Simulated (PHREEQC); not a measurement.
Part of a PHREEQC output (ion-association model, wateq4f.dat) (species under 1e-09 mol/kgw left out):

```
Initial solution 1.

-----------------------------Solution composition------------------------------

	Elements           Molality       Moles

	Cu(2)             2.800e-02   2.800e-02
	S(6)              2.800e-02   2.800e-02

----------------------------Description of solution----------------------------

                                       pH  =   4.797      Charge balance
                                       pe  =   4.000
                        Activity of water  =   0.999
                 Ionic strength (mol/kgw)  =   6.894e-02
                       Mass of water (kg)  =   1.000e+00
                 Total alkalinity (eq/kg)  =   1.070e-16
                       Temperature (°C)  =  18.00
                  Electrical balance (eq)  =   1.804e-16
 Percent error, 100*(Cat-|An|)/(Cat+|An|)  =   0.00
                               Iterations  =   9
                                  Total H  = 1.110125e+02
                                  Total O  = 5.561825e+01

----------------------------Distribution of species----------------------------

                                               Log       Log       Log    mole V
   Species          Molality    Activity  Molality  Activity     Gamma  cm³/mol

   H+              1.895e-05   1.596e-05    -4.722    -4.797    -0.075      0.00
   H2O             5.551e+01   9.992e-01     1.744    -0.000     0.000     18.04
Cu(2)         2.800e-02
   Cu+2            1.722e-02   7.702e-03    -1.764    -2.113    -0.349     (0)
   CuSO4           1.075e-02   1.093e-02    -1.968    -1.962     0.007     (0)
   Cu2(OH)2+2      1.191e-05   4.994e-06    -4.924    -5.302    -0.378     (0)
   CuOH+           6.050e-06   4.822e-06    -5.218    -5.317    -0.098     (0)
   Cu(OH)2         6.208e-07   6.307e-07    -6.207    -6.200     0.007     (0)
S(6)          2.800e-02
   SO4-2           1.723e-02   7.300e-03    -1.764    -2.137    -0.373     (0)
   CuSO4           1.075e-02   1.093e-02    -1.968    -1.962     0.007     (0)
   HSO4-           1.217e-05   9.767e-06    -4.915    -5.010    -0.095     (0)

------------------------------Saturation indices-------------------------------

  Phase               SI** log IAP   log K(291 K,   1 atm)

  Antlerite         2.42     10.71    8.29  Cu3(OH)4SO4
  Brochantite       2.85     18.19   15.34  Cu4(OH)6SO4
  Chalcanthite     -1.59     -4.25   -2.67  CuSO4:5H2O
  Cu(OH)2          -1.43      7.48    8.91  Cu(OH)2
  CuOCuSO4         -8.93      3.23   12.16  CuO:CuSO4
  CuSO4            -7.58     -4.25    3.33  CuSO4
  H2(g)           -17.59    -20.71   -3.12  H2
  H2O(g)           -1.70     -0.00    1.70  H2O
  Langite           0.70     18.19   17.49  Cu4(OH)6SO4:H2O
  O2(g)           -50.43    -53.27   -2.84  O2
  Tenorite         -0.41      7.48    7.89  CuO

**For a gas, SI = log10(fugacity). Fugacity = pressure * phi / 1 atm.
  For ideal gases, phi = 1.
```

Q: What share of the Cu does its main species hold, and what mean charge does dissolved Cu carry?

A: Cu+2 holds 61 % of the Cu; over all its species the charge per Cu is 1.23.

Precipitation was switched off in this run. Rows of some solids may be left out of the saturation table. The pe isn't typed and stays at its default of 4, so the indices of metals, sulfur and redox gases mean little. Solids whose constants lack an enthalpy keep their 25 °C log K in the table.
